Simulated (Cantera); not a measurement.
Charge: 1 mol C6H6, 0.33 mol NH3, 28 mol N2, equilibrated at 1330 Pa.

Cantera equilibrium calculation (NASA polynomials, part measured and part estimated; ideal gas, pure solids and liquids). Candidate condensed phases: C, C6H6, C7H8, C8H18; 92 gas species. Rates play no part. All values below are at 2348 K.

Base state: N2 0.868, H2 0.0855, H 0.0313, HCN 0.0129, HNC 0.00125, C2H2 (acetylene) 0.000467, CN 0.000217, C2N2 2.55e-5 (mole fractions); condensed: C(graphite).

Question: What changes in the equilibrium state with this change: C6H6 replaced by acetone?

Answer: 
```csv
species,before,after
N2,0.868,0.842
H2,0.0855,0.0827
H,0.0313,0.0308
CO,0,0.0301
HCN,0.0129,0.0125
C2H2 (acetylene),0.000467,0.000452
HNC,0.00125,0.00121
C2N2,2.55e-5,2.48e-5
"C(graphite), mol",5.51,1.51
```
The feed counts by its element totals alone. Further candidate phases: H2O.
